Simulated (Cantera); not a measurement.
Charge: 1 mol acetone, 1 mol O2, 0.18 mol N2, at 2675 K and 15.0 Pa.

Method: chemical equilibrium by Gibbs-energy minimisation in Cantera with the NASA 1993 tables (ideal gas, pure condensed phases). Candidate condensed phases: C, C6H6, C7H8, C8H18, H2O; 136 gas species. The feed counts by its element totals alone. Rates play no part.

Base state: H 0.624, CO 0.334, H2 0.0219, N2 0.0200, N 1.54e-5 (mole fractions); condensed: gas only.

What changes in the equilibrium state with this change: pressure from 15.0 Pa to 20.0 Pa?


```tsv
species	before	after
H	0.624	0.615
CO	0.334	0.336
H2	0.0219	0.0284
N2	0.0200	0.0202
N	1.54e-5	1.34e-5
```

What changes in the equilibrium state with this change: temperature from 2675 K to 3023 K?


```
species   before    after
-------  -------  -------
H          0.624    0.651
CO         0.334    0.327
N2        0.0200   0.0196
H2        0.0219  0.00221
C        3.95e-6  7.93e-5
O        6.14e-6  8.69e-5
```
